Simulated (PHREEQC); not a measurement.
Predominance of Fe at 25 °C: total Fe 3e-05 mol/kgw, in an inert sodium salt; pH is set by adding NaOH or an inert acid, and the ionic strength runs from 0.010 to 0.54 mol/kgw over the map. No CO2 enters from the air. The second axis is log10 of total S(6) in mol/kgw; Fe is present as Fe(3), under 0.21 atm of O2. Solids allowed: Hematite, Jarosite-Na. Others were left out.  Each point names the form that holds most of the Fe.

Computed with PHREEQC (ion-association model, wateq4f.dat).

```
log total S(6) | pH from 1 to 9 in steps of 0.5
  -0.9 | C  C  A  A  A  A  A  A  A  A  A  A  A  A  A  A  A
 -1.23 | C  C  A  A  A  A  A  A  A  A  A  A  A  A  A  A  A
 -1.57 | C  C  A  A  A  A  A  A  A  A  A  A  A  A  A  A  A
  -1.9 | C  A  A  A  A  A  A  A  A  A  A  A  A  A  A  A  A
 -2.23 | B  A  A  A  A  A  A  A  A  A  A  A  A  A  A  A  A
 -2.57 | B  A  A  A  A  A  A  A  A  A  A  A  A  A  A  A  A
  -2.9 | B  A  A  A  A  A  A  A  A  A  A  A  A  A  A  A  A
 -3.23 | B  A  A  A  A  A  A  A  A  A  A  A  A  A  A  A  A
 -3.57 | B  A  A  A  A  A  A  A  A  A  A  A  A  A  A  A  A
  -3.9 | B  A  A  A  A  A  A  A  A  A  A  A  A  A  A  A  A
 -4.23 | B  A  A  A  A  A  A  A  A  A  A  A  A  A  A  A  A
 -4.57 | B  A  A  A  A  A  A  A  A  A  A  A  A  A  A  A  A
  -4.9 | B  A  A  A  A  A  A  A  A  A  A  A  A  A  A  A  A
```

Key: A = Hematite (solid), B = Fe+3, C = FeSO4+.

Phases and species missing from the database can't appear, and slow reactions may keep a real system off this map.
